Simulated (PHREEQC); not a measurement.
Brine

Solution (65 °C): 0.022 mol NaOH and 0.16 mol MgCl2 per kg of water. Closed to the air; pH follows from the charge balance.

The numbers come from PHREEQC with the ion-association model, wateq4f.dat.

No solid was allowed to form.

### Question
Predict the pH, activity of water.

### Answer
pH 9.66; activity of water 0.991.

### Question
In which forms is Mg present?

### Answer
Mg+2 87 %, MgOH+ 13 % of the Mg.

The solution is supersaturated, for example in Brucite, so a real one may precipitate; this is no full list. Species that the database lacks are ignored. Away from 25 °C the constants follow the database's enthalpies or fits; those with neither stay at their 25 °C values.
